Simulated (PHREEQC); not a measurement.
0.014 g of hydrous ferric oxide (600 m²/g; 0.2 weak and 0.005 strong sites per Fe, Dzombak-Morel constants, diffuse double layer) in 1 kg of water with 0.005 mol/kgw of an inert sodium salt and 3.3e-08 mol MnCl2 and 7.8e-05 mol MgCl2, at 25 °C; the pH is set by adding NaOH or the inert anion's acid. No oxygen is let in. No CO2 enters from the air. Precipitation was switched off in this run.

The series has 17 steps of pH, from 3 to 11.

The numbers come from PHREEQC with the ion-association model, wateq4f.dat.

Question: Near which pH is half of the Mn sorbed, and on which side is more sorbed?

Answer: Near pH 7.4, with more sorbed at higher pH.

Question: At which pH does the surface charge pass through zero?

Answer: Near pH 9.3.

Along this series the solution becomes supersaturated in solids that the run did not let form, among them Brucite. Complexes and solids missing from the database can't appear. The oxide is taken as insoluble; below pH 4 it would dissolve.
